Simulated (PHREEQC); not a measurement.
Part of a PHREEQC output (ion-association model, phreeqc.dat) (species under 1e-09 mol/kgw left out):

```
Initial solution 1.

-----------------------------Solution composition------------------------------

	Elements           Molality       Moles

	Cl                8.910e-03   8.910e-03
	Cu(2)             3.000e-03   3.000e-03
	Fe(3)             9.700e-04   9.700e-04
	S(6)              3.800e-05   3.800e-05

----------------------------Description of solution----------------------------

                                       pH  =   3.054      Charge balance
                                       pe  =   4.000
    Specific Conductance (µS/cm,  20°C)  = 1083
                        Density (g/cm³)  =   0.99870
                               Volume (L)  =   1.00188
                        Activity of water  =   1.000
                 Ionic strength (mol/kgw)  =   1.318e-02
                       Mass of water (kg)  =   1.000e+00
                 Total alkalinity (eq/kg)  =  -2.016e-03
                       Temperature (°C)  =  20.00
                  Electrical balance (eq)  =  -1.607e-17
 Percent error, 100*(Cat-|An|)/(Cat+|An|)  =  -0.00
                               Iterations  =  10
                                  Total H  = 1.110143e+02
                                  Total O  = 5.550727e+01

----------------------------Distribution of species----------------------------

                                               Log       Log       Log    mole V
   Species          Molality    Activity  Molality  Activity     Gamma  cm³/mol

   H+              9.758e-04   8.830e-04    -3.011    -3.054    -0.043      0.00
   H2O             5.551e+01   9.998e-01     1.744    -0.000     0.000     18.05
Cl            8.910e-03
   Cl-             8.851e-03   7.873e-03    -2.053    -2.104    -0.051     17.98
   CuCl+           3.550e-05   3.160e-05    -4.450    -4.500    -0.050      2.10
   FeCl+2          2.156e-05   1.375e-05    -4.666    -4.862    -0.195     (0)
   FeCl2+          6.357e-07   5.681e-07    -6.197    -6.246    -0.049     (0)
   CuCl2           1.261e-07   1.265e-07    -6.899    -6.898     0.001     24.79
Cu(2)         3.000e-03
   Cu+2            2.959e-03   1.913e-03    -2.529    -2.718    -0.189    -26.33
   CuCl+           3.550e-05   3.160e-05    -4.450    -4.500    -0.050      2.10
   CuSO4           5.138e-06   5.153e-06    -5.289    -5.288     0.001     12.42
   CuCl2           1.261e-07   1.265e-07    -6.899    -6.898     0.001     24.79
   CuOH+           2.433e-08   2.166e-08    -7.614    -7.664    -0.050     (0)
Fe(3)         9.700e-04
   FeOH+2          5.774e-04   3.681e-04    -3.239    -3.434    -0.195     (0)
   Fe+3            1.669e-04   6.793e-05    -3.778    -4.168    -0.390     (0)
   Fe(OH)2+        1.272e-04   1.138e-04    -3.896    -3.944    -0.048     (0)
   Fe2(OH)2+4      2.848e-05   4.500e-06    -4.545    -5.347    -0.801     (0)
   FeCl+2          2.156e-05   1.375e-05    -4.666    -4.862    -0.195     (0)
   FeSO4+          1.018e-05   9.096e-06    -4.992    -5.041    -0.049     (0)
   Fe3(OH)4+5      3.056e-06   1.711e-07    -5.515    -6.767    -1.252     (0)
   FeCl2+          6.357e-07   5.681e-07    -6.197    -6.246    -0.049     (0)
   FeHSO4+2        3.431e-08   2.163e-08    -7.465    -7.665    -0.200     (0)
   Fe(OH)3         1.326e-08   1.330e-08    -7.877    -7.876     0.001     (0)
   Fe(SO4)2-       2.992e-09   2.666e-09    -8.524    -8.574    -0.050     (0)
S(6)          3.800e-05
   SO4-2           2.146e-05   1.367e-05    -4.668    -4.864    -0.196     14.10
   FeSO4+          1.018e-05   9.096e-06    -4.992    -5.041    -0.049     (0)
   CuSO4           5.138e-06   5.153e-06    -5.289    -5.288     0.001     12.42
   HSO4-           1.183e-06   1.054e-06    -5.927    -5.977    -0.050     39.98
   FeHSO4+2        3.431e-08   2.163e-08    -7.465    -7.665    -0.200     (0)
   Fe(SO4)2-       2.992e-09   2.666e-09    -8.524    -8.574    -0.050     (0)

------------------------------Saturation indices-------------------------------

  Phase               SI** log IAP   log K(293 K,   1 atm)

  Fe(OH)3(a)        0.10      4.99    4.89  Fe(OH)3
  Goethite          5.81      4.99   -0.82  FeOOH
  H2(g)           -14.15    -17.24   -3.09  H2
  H2O(g)           -1.63     -0.00    1.63  H2O
  Hematite         13.61      9.99   -3.62  Fe2O3
  O2(g)           -56.69    -59.55   -2.85  O2

**For a gas, SI = log10(fugacity). Fugacity = pressure * phi / 1 atm.
  For ideal gases, phi = 1.
```

### Question
What share of the Fe does its main species hold, and what mean charge does dissolved Fe carry?

### Answer
FeOH+2 holds 60 % of the Fe; over all its species the charge per Fe is 2.03.

This is a speciation only: nothing precipitates in the calculation. The solution is supersaturated, for example in Fe(OH)3(a), Hematite (slow to form), so a real one may precipitate; this is no full list. Complexes and solids missing from the database can't appear. Rows of some solids may be left out of the saturation table. The pe isn't typed and stays at its default of 4, so the indices of metals, sulfur and redox gases mean little. The printed conductance leaves out ions that have no diffusion coefficient in the database.
